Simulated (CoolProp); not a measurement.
A single-stage vapour-compression cycle with the fluid: evaporating at 315.15 K (dew point), condensing at 372.15 K (bubble point), superheat 8 K, subcooling 8 K, compressor efficiency 0.65, no pressure losses. The same conditions are run with several fluids, on thermodynamics alone (safety and materials aside).

Model: reference Helmholtz-energy equation of state of each fluid (R142b: Lemmon 2006; cyclohexane: Zhou 2014; isopentane: Lemmon 2006; n-perfluorobutane: Gao 2022; cyclopropane: Polt 1992; 1-butene: Lemmon 2005), in CoolProp. The equations of Platzer and Polt are older, rougher fits.

| fluid | cooling COP | pressure ratio | discharge temperature (K) | refrigerating effect (kJ/kg) | volumetric capacity (kJ/m³) |
|---|---|---|---|---|---|
| R142b | 2.70 | 3.68 | 391.9 | 126 | 2960 |
| cyclohexane | 3.10 | 6.38 | 386.6 | 292 | 247 |
| isopentane | 2.82 | 4.38 | 374.2 | 223 | 1020 |
| n-perfluorobutane | 1.62 | 3.89 | 372.1 | 27.5 | 1250 |
| cyclopropane | 2.63 | 3.21 | 403.0 | 259 | 5360 |
| 1-butene | 2.73 | 3.63 | 387.6 | 228 | 2580 |

The compression ends wet for: n-perfluorobutane.
